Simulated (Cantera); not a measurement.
A Cantera script and what it prints.

```python
import numpy as np
import cantera as ct

gas_names = """
    C CF CF2 CF3 CF4 C2 C2F2 C2F4 C3 C4 C5 F F2
""".split()
cond_names = """
    C(gr)
""".split()


# ... load() reads the species with a 1 bar reference pressure and builds the phases ...
atoms = {
    'c-C4F8': {'C': 4, 'F': 8},
    'F2': {'F': 2},
}
top_T = {'C(gr)': 4500}  # K; cautious upper limits of use, not melting points


# ... equilibrate(T, P, feed) seeds the gas with the atoms and calls Mixture.equilibrate('TP', solver="vcs", rtol=1e-11, max_steps=5000) ...
results = []
feed = {'c-C4F8': 1, 'F2': 1.1}  # mol
T = 2075  # K
P = 310  # Pa
mix = equilibrate(T, P, feed)
results.append((T, P, feed, dict(zip(mix.species_names, mix.species_moles))))
x = sorted(zip(gas.X, gas.species_names), reverse=True)
print(f"T = {T:g} K  P = {P:g} Pa  gas = {mix.phase_moles(0):.4g} mol")
print("   x: " + "  ".join(f"{s} {v:.3e}" for v, s in x if v > 1e-06))
print("   condensed (mol): " + ("  ".join(f"{mix.phase(i).name} {mix.phase_moles(i):.4g}"
      for i in range(1, mix.n_phases) if mix.phase_moles(i) > 1e-12) or "none"))
```

Output:

```
T = 2075 K  P = 310 Pa  gas = 3.409 mol
   x: CF4 5.641e-01  CF2 2.734e-01  F 1.484e-01  CF3 1.305e-02  CF 9.838e-04  C2F4 6.149e-06  C2F2 3.498e-06
   condensed (mol): C(gr) 1.097
```

Equilibrium computed with Cantera from the NASA thermochemical tables; the gas is ideal and each condensed phase is pure. The feed counts by its element totals alone. Gases not in the tables: C2F6 and larger saturated fluorocarbons.
